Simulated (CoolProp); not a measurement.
A single-stage vapour-compression cycle with the fluid: evaporating at 227.15 K (dew point), condensing at 268.15 K (bubble point), superheat 5 K, subcooling 8 K, compressor efficiency 0.9, no pressure losses. The same conditions are run with several fluids, on thermodynamics alone (safety and materials aside).

Values from CoolProp's reference Helmholtz-energy equation of state of each fluid (R1234ze(E): Thol 2016; R22: Kamei 1995; R1123: Akasaka 2020; CH2F2 (R32): Tillner-Roth 1997; vinyl chloride: Thol 2022; propane: Lemmon 2009).

| fluid | cooling COP | pressure ratio | discharge temperature (K) | refrigerating effect (kJ/kg) | volumetric capacity (kJ/m³) |
|---|---|---|---|---|---|
| R1234ze(E) | 4.50 | 6.80 | 283.1 | 172 | 273 |
| R22 | 4.42 | ___ | 311.9 | 203 | 739 |
| R1123 | 4.33 | 4.46 | 293.3 | 173 | 1630 |
| CH2F2 (R32) | 4.28 | 5.15 | 332.0 | 326 | 1230 |
| vinyl chloride | 4.44 | 6.63 | 326.4 | ___ | 238 |
| propane | 4.48 | 4.77 | ___ | 360 | 722 |

Task: Fill in the missing entries.

Result: 
- R22, pressure ratio: 5.34
- vinyl chloride, refrigerating effect (kJ/kg): 336
- propane, discharge temperature (K): 291.2
